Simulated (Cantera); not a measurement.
Standard-state values (1 bar) from the NASA 1993 polynomials, evaluated with Cantera. Values are per mole of reaction as written; species without (g) are pure solids or liquids, kept so even where they would boil at 1 bar.

H2O2(g) + Hg = HgO + H2O(g)

```csv
T (K),ΔH° (kJ),ΔS° (J/K),ΔG° (kJ),log10 K
500,-194.6,-47.0,-171.0,17.87
525,…,…,…,…
550,…,…,…,…
575,-193.8,-45.7,-167.6,15.22
600,-193.6,-45.3,-166.4,14.49
625,-193.3,-44.9,-165.3,13.82
650,…,…,…,…
675,-192.8,-44.1,-163.1,12.62
700,-192.6,-43.7,-162.0,12.09
725,-192.3,-43.4,-160.9,11.59
750,-192.1,-43.0,-159.8,11.13
```

Problem. What belongs in the gaps?

Solution. 
- 525, ΔH° (kJ): -194.3
- 525, ΔS° (J/K): -46.6
- 525, ΔG° (kJ): -169.9
- 525, log10 K: 16.90
- 550, ΔH° (kJ): -194.1
- 550, ΔS° (J/K): -46.1
- 550, ΔG° (kJ): -168.7
- 550, log10 K: 16.02
- 650, ΔH° (kJ): -193.1
- 650, ΔS° (J/K): -44.5
- 650, ΔG° (kJ): -164.2
- 650, log10 K: 13.19
